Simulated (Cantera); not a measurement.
Mixture: 7.13 % C2H4, 19.5 % O2, 73.4 % N2, at 1000000 Pa, adiabatic and at constant volume. Ignition delay is the time to a rise of 400 K.

Computed with Cantera and GRI-Mech 3.0 (53 species, 325 reactions). GRI-Mech 3.0 was tuned for natural gas; its chemistry of ethylene as a main component is partial and can be far from experiment.

Predict: delay at 1198 K; delay at 1248 K; delay at 1298 K; delay at 1348 K; delay at 1398 K; delay at 1448 K; delay at 1498 K; apparent activation energy between 1398 and 1498 K.


```json
{
 "delay at 1198 K": "0.993 ms",
 "delay at 1248 K": "0.297 ms",
 "delay at 1298 K": "99.4 µs",
 "delay at 1348 K": "36.5 µs",
 "delay at 1398 K": "15.6 µs",
 "delay at 1448 K": "8.30 µs",
 "delay at 1498 K": "5.29 µs",
 "apparent activation energy between 1398 and 1498 K": "190 kJ/mol"
}
```
